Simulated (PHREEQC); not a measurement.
PHREEQC input (ion-association model, phreeqc.dat):

```
SOLUTION 1
  temp 88
  units mol/kgw
  pH 7 charge
  P 0.059
  N(-3) 0.0111
END
```

Output (species under 1e-08 mol/kgw left out):

```
Initial solution 1.

-----------------------------Solution composition------------------------------

	Elements           Molality       Moles

	N(-3)             1.110e-02   1.110e-02
	P                 5.900e-02   5.900e-02

----------------------------Description of solution----------------------------

                                       pH  =   2.091      Charge balance
                                       pe  =   4.000
    Specific Conductance (µS/cm,  88°C)  = 11692
                        Density (g/cm³)  =   0.96985
                               Volume (L)  =   1.03724
                        Activity of water  =   0.999
                 Ionic strength (mol/kgw)  =   2.036e-02
                       Mass of water (kg)  =   1.000e+00
                 Total alkalinity (eq/kg)  =  -4.790e-02
                       Temperature (°C)  =  88.00
                  Electrical balance (eq)  =  -1.231e-10
 Percent error, 100*(Cat-|An|)/(Cat+|An|)  =  -0.00
                               Iterations  =   9
                                  Total H  = 1.112227e+02
                                  Total O  = 5.574222e+01

----------------------------Distribution of species----------------------------

                                               Log       Log       Log    mole V
   Species          Molality    Activity  Molality  Activity     Gamma  cm³/mol

   H+              9.261e-03   8.106e-03    -2.033    -2.091    -0.058      0.00
   H2O             5.551e+01   9.987e-01     1.744    -0.001     0.000     18.64
N(-3)         1.110e-02
   NH4+            1.110e-02   9.359e-03    -1.955    -2.029    -0.074     17.82
   NH3             2.501e-08   2.513e-08    -7.602    -7.600     0.002     24.05
P             5.900e-02
   H3PO4           3.864e-02   3.882e-02    -1.413    -1.411     0.002     49.20
   H2PO4-          2.036e-02   1.750e-02    -1.691    -1.757    -0.066     31.15
   HPO4-2          3.320e-07   1.793e-07    -6.479    -6.746    -0.268      2.50

------------------------------Saturation indices-------------------------------

  Phase               SI** log IAP   log K(361 K,   1 atm)

  H2(g)           -12.44    -15.56   -3.12  H2
  H2O(g)           -0.20     -0.00    0.20  H2O
  NH3(g)           -8.35     -7.60    0.75  NH3
  O2(g)           -41.37    -44.48   -3.11  O2

**For a gas, SI = log10(fugacity). Fugacity = pressure * phi / 1 atm.
  For ideal gases, phi = 1.
```

No solid was allowed to form. At this temperature some constants are extrapolated from 25 °C, and those without enthalpy data are left unchanged. Rows of some solids may be left out of the saturation table. The pe isn't typed and stays at its default of 4, so the indices of metals, sulfur and redox gases mean little. Solids whose constants lack an enthalpy keep their 25 °C log K in the table.
